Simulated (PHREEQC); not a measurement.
PHREEQC input (ion-association model, phreeqc.dat):

```
SOLUTION 1
  temp 65
  units mol/kgw
  pH 7 charge
  Br 0.33
  Na 0.33
END
```

Output:

```
Initial solution 1.

-----------------------------Solution composition------------------------------

	Elements           Molality       Moles

	Br                3.300e-01   3.300e-01
	Na                3.300e-01   3.300e-01

----------------------------Description of solution----------------------------

                                       pH  =   6.416      Charge balance
                                       pe  =   4.000
    Specific Conductance (µS/cm,  65°C)  = 62408
                        Density (g/cm³)  =   1.00534
                               Volume (L)  =   1.02847
                        Activity of water  =   0.989
                 Ionic strength (mol/kgw)  =   3.300e-01
                       Mass of water (kg)  =   1.000e+00
                 Total alkalinity (eq/kg)  =   1.446e-17
                       Temperature (°C)  =  65.00
                  Electrical balance (eq)  =   4.133e-13
 Percent error, 100*(Cat-|An|)/(Cat+|An|)  =   0.00
                               Iterations  =   4
                                  Total H  = 1.110124e+02
                                  Total O  = 5.550622e+01

----------------------------Distribution of species----------------------------

                                               Log       Log       Log    mole V
   Species          Molality    Activity  Molality  Activity     Gamma  cm³/mol

   OH-             5.010e-07   3.240e-07    -6.300    -6.490    -0.189     -2.97
   H+              5.010e-07   3.836e-07    -6.300    -6.416    -0.116      0.00
   H2O             5.551e+01   9.888e-01     1.744    -0.005     0.000     18.37
Br            3.300e-01
   Br-             3.300e-01   2.078e-01    -0.481    -0.682    -0.201     25.70
H(0)          1.359e-24
   H2              6.796e-25   7.332e-25   -24.168   -24.135     0.033     28.58
Na            3.300e-01
   Na+             3.300e-01   2.334e-01    -0.481    -0.632    -0.150      0.44
   NaOH            7.007e-18   7.560e-18   -17.154   -17.121     0.033     (0)
O(0)          3.386e-33
   O2              1.693e-33   1.827e-33   -32.771   -32.738     0.033     32.59

------------------------------Saturation indices-------------------------------

  Phase               SI** log IAP   log K(338 K,   1 atm)

  H2(g)           -21.00    -24.13   -3.14  H2
  H2O(g)           -0.62     -0.00    0.61  H2O
  O2(g)           -29.66    -32.74   -3.08  O2

**For a gas, SI = log10(fugacity). Fugacity = pressure * phi / 1 atm.
  For ideal gases, phi = 1.
```

No solid was allowed to form. At this temperature some constants are extrapolated from 25 °C, and those without enthalpy data are left unchanged. Rows of some solids may be left out of the saturation table. The pe isn't typed and stays at its default of 4, so the indices of metals, sulfur and redox gases mean little. Solids whose constants lack an enthalpy keep their 25 °C log K in the table.
